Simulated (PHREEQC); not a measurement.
PHREEQC input (ion-association model, wateq4f.dat):

```
SOLUTION 1
  temp 25
  units mmol/kgw
  pH 7 charge
  S(6) 20.2
  Mn(2) 13
  Cl 0.28
  Ca 0.14
  Na 6.8
END
```

Output (species under 1e-10 mol/kgw left out):

```
Initial solution 1.

-----------------------------Solution composition------------------------------

	Elements           Molality       Moles

	Ca                1.400e-04   1.400e-04
	Cl                2.800e-04   2.800e-04
	Mn(2)             1.300e-02   1.300e-02
	Na                6.800e-03   6.800e-03
	S(6)              2.020e-02   2.020e-02

----------------------------Description of solution----------------------------

                                       pH  =   2.391      Charge balance
                                       pe  =   4.000
                        Activity of water  =   0.999
                 Ionic strength (mol/kgw)  =   5.046e-02
                       Mass of water (kg)  =   1.000e+00
                 Total alkalinity (eq/kg)  =  -7.600e-03
                       Temperature (°C)  =  25.00
                  Electrical balance (eq)  =   6.551e-13
 Percent error, 100*(Cat-|An|)/(Cat+|An|)  =   0.00
                               Iterations  =   9
                                  Total H  = 1.110200e+02
                                  Total O  = 5.558702e+01

----------------------------Distribution of species----------------------------

                                               Log       Log       Log    mole V
   Species          Molality    Activity  Molality  Activity     Gamma  cm³/mol

   H+              4.761e-03   4.063e-03    -2.322    -2.391    -0.069      0.00
   H2O             5.551e+01   9.993e-01     1.744    -0.000     0.000     18.07
Ca            1.400e-04
   Ca+2            8.951e-05   4.221e-05    -4.048    -4.375    -0.326     (0)
   CaSO4           4.905e-05   4.963e-05    -4.309    -4.304     0.005     (0)
   CaHSO4+         1.439e-06   1.181e-06    -5.842    -5.928    -0.086     (0)
Cl            2.800e-04
   Cl-             2.754e-04   2.237e-04    -3.560    -3.650    -0.090     (0)
   MnCl+           4.612e-06   3.803e-06    -5.336    -5.420    -0.084     (0)
   MnCl2           3.671e-10   3.714e-10    -9.435    -9.430     0.005     (0)
Mn(2)         1.300e-02
   Mn+2            8.673e-03   4.174e-03    -2.062    -2.379    -0.318     (0)
   MnSO4           4.323e-03   4.373e-03    -2.364    -2.359     0.005     (0)
   MnCl+           4.612e-06   3.803e-06    -5.336    -5.420    -0.084     (0)
   MnCl2           3.671e-10   3.714e-10    -9.435    -9.430     0.005     (0)
Na            6.800e-03
   Na+             6.606e-03   5.436e-03    -2.180    -2.265    -0.085     (0)
   NaSO4-          1.939e-04   1.605e-04    -3.713    -3.794    -0.082     (0)
S(6)          2.020e-02
   SO4-2           1.280e-02   5.892e-03    -1.893    -2.230    -0.337     (0)
   MnSO4           4.323e-03   4.373e-03    -2.364    -2.359     0.005     (0)
   HSO4-           2.837e-03   2.328e-03    -2.547    -2.633    -0.086     (0)
   NaSO4-          1.939e-04   1.605e-04    -3.713    -3.794    -0.082     (0)
   CaSO4           4.905e-05   4.963e-05    -4.309    -4.304     0.005     (0)
   CaHSO4+         1.439e-06   1.181e-06    -5.842    -5.928    -0.086     (0)

------------------------------Saturation indices-------------------------------

  Phase               SI** log IAP   log K(298 K,   1 atm)

  Birnessite      -28.42     15.18   43.60  MnO2
  Gypsum           -2.02     -6.60   -4.58  CaSO4:2H2O
  H2(g)           -12.78    -15.93   -3.15  H2
  H2O(g)           -1.51     -0.00    1.51  H2O
  Halite           -7.50     -5.92    1.58  NaCl
  Hausmannite     -41.04     19.99   61.03  Mn3O4
  Manganite       -16.55      8.79   25.34  MnOOH
  Mirabilite       -5.65     -6.76   -1.11  Na2SO4:10H2O
  MnCl2:4H2O      -12.39     -9.68    2.71  MnCl2:4H2O
  MnSO4            -7.28     -4.61    2.67  MnSO4
  Nsutite         -27.38     15.18   42.56  MnO2
  O2(g)           -57.62    -60.52   -2.89  O2
  Portlandite     -22.39      0.41   22.80  Ca(OH)2
  Pyrochroite     -12.80      2.40   15.20  Mn(OH)2
  Pyrolusite      -26.20     15.18   41.38  MnO2
  Thenardite       -6.58     -6.76   -0.18  Na2SO4

**For a gas, SI = log10(fugacity). Fugacity = pressure * phi / 1 atm.
  For ideal gases, phi = 1.
```

Precipitation was switched off in this run. Rows of some solids may be left out of the saturation table. The pe isn't typed and stays at its default of 4, so the indices of metals, sulfur and redox gases mean little.
